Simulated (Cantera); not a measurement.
An adiabatic, constant-pressure homogeneous reactor starts with CH₄ : CO : O₂ : N₂ : H₂O = 1 : 0.63 : 4.37 : 16.4 : 2.7 (molar parts), equivalence ratio 0.53, at 1498 K and 2330 Torr. Integrator tolerance rtol = 1e-08.

Detailed kinetics in Cantera: GRI-Mech 3.0 (53 species, 325 reactions).

**Question.** What does this change do: pressure from 2330 Torr to 9750 Torr?

**Answer.** 
| quantity | before | after |
|---|---|---|
| time of steepest temperature rise | 0.442 ms | 0.140 ms |
| temperature at 10.0 s | 2386 K | 2409 K |
| equilibrium temperature | 2386 K | 2409 K |
| x(CH₄) at 10.0 s | <1e-12 (gas-phase equilibrium <1e-12) | <1e-12 (gas-phase equilibrium <1e-12) |
| x(CO) at 10.0 s | 0.00254 (gas-phase equilibrium 0.00254) | 0.00144 (gas-phase equilibrium 0.00144) |
| x(O₂) at 10.0 s | 0.0767 (gas-phase equilibrium 0.0767) | 0.0765 (gas-phase equilibrium 0.0765) |
| x(HO₂) at 10.0 s | 8.85e-6 (gas-phase equilibrium 8.85e-6) | 1.35e-5 (gas-phase equilibrium 1.35e-5) |
| x(CH₂CO) at 10.0 s | <1e-12 (gas-phase equilibrium <1e-12) | <1e-12 (gas-phase equilibrium <1e-12) |
| x(H₂O₂) at 10.0 s | 4.88e-7 (gas-phase equilibrium 4.88e-7) | 1.06e-6 (gas-phase equilibrium 1.06e-6) |
| x(C₂H₄) at 10.0 s | <1e-12 (gas-phase equilibrium <1e-12) | <1e-12 (gas-phase equilibrium <1e-12) |
The pressure lies above the range GRI-Mech 3.0 was tuned for (to about 10 atm).
